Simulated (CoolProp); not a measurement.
Vapour-liquid equilibrium of R125 (1) + CF3OCH3 (HFE-143m) (2) at 0.225 MPa; x and y are mole fractions of (1).

The numbers come from the multi-fluid Helmholtz-energy mixture model, Lemmon 2005 and Akasaka 2012; pair parameters Bell 2016 in CoolProp.

Problem. Give the bubble temperature and the first vapour's composition at x = 0.15, 0.25, 0.75. Is there an azeotrope?

Solution. x = 0.15: 264.0 K, y = 0.296; x = 0.25: 260.7 K, y = 0.451; x = 0.75: 247.6 K, y = 0.893. No azeotrope shows between x = 0.05 and 0.95.

The pair parameters rest on a limited set of measurements; away from them the model extrapolates.
